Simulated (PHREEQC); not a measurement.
Make-up at 23 °C: 7.5 mmol/kgw HF, 47 mmol/kgw NH4F and 0.53 mmol/kgw H4SiO4. Closed to the air; pH follows from the charge balance.

Equilibrium calculation in PHREEQC: ion-association model, phreeqc.dat.

Problem. Give the saturation index SI = log(IAP/K) of Quartz (SiO2), Chalcedony (SiO2), before anything precipitates. Which could form?

Solution. Quartz -4.98; Chalcedony -5.42. All of them are undersaturated. (pH 4.07.)

SiF6-2 is the database's only silicon fluoride.
